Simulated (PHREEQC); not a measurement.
PHREEQC input (ion-association model, phreeqc.dat):

```
SOLUTION 1
  temp 25
  units mol/kgw
  pH 7 charge
  Cl 0.058
  K 0.058
END
```

Output:

```
Initial solution 1.

-----------------------------Solution composition------------------------------

	Elements           Molality       Moles

	Cl                5.800e-02   5.800e-02
	K                 5.800e-02   5.800e-02

----------------------------Description of solution----------------------------

                                       pH  =   6.986      Charge balance
                                       pe  =   4.000
    Specific Conductance (µS/cm,  25°C)  = 7501
                        Density (g/cm³)  =   0.99977
                               Volume (L)  =   1.00456
                        Activity of water  =   0.998
                 Ionic strength (mol/kgw)  =   5.800e-02
                       Mass of water (kg)  =   1.000e+00
                 Total alkalinity (eq/kg)  =   2.623e-18
                       Temperature (°C)  =  25.00
                  Electrical balance (eq)  =   4.160e-16
 Percent error, 100*(Cat-|An|)/(Cat+|An|)  =   0.00
                               Iterations  =   4
                                  Total H  = 1.110124e+02
                                  Total O  = 5.550622e+01

----------------------------Distribution of species----------------------------

                                               Log       Log       Log    mole V
   Species          Molality    Activity  Molality  Activity     Gamma  cm³/mol

   OH-             1.219e-07   9.772e-08    -6.914    -7.010    -0.096     -3.85
   H+              1.219e-07   1.034e-07    -6.914    -6.986    -0.072      0.00
   H2O             5.551e+01   9.980e-01     1.744    -0.001     0.000     18.07
Cl            5.800e-02
   Cl-             5.800e-02   4.666e-02    -1.237    -1.331    -0.094     18.27
H(0)          1.493e-25
   H2              7.465e-26   7.566e-26   -25.127   -25.121     0.006     28.61
K             5.800e-02
   K+              5.800e-02   4.657e-02    -1.237    -1.332    -0.095      9.18
O(0)          0.000e+00
   O2              0.000e+00   0.000e+00   -42.145   -42.139     0.006     30.40

------------------------------Saturation indices-------------------------------

  Phase               SI** log IAP   log K(298 K,   1 atm)

  H2(g)           -22.02    -25.12   -3.10  H2
  H2O(g)           -1.50     -0.00    1.50  H2O
  O2(g)           -39.25    -42.14   -2.89  O2
  Sylvite          -3.56     -2.66    0.90  KCl

**For a gas, SI = log10(fugacity). Fugacity = pressure * phi / 1 atm.
  For ideal gases, phi = 1.
```

No solid was allowed to form. Rows of some solids may be left out of the saturation table. The pe isn't typed and stays at its default of 4, so the indices of metals, sulfur and redox gases mean little.
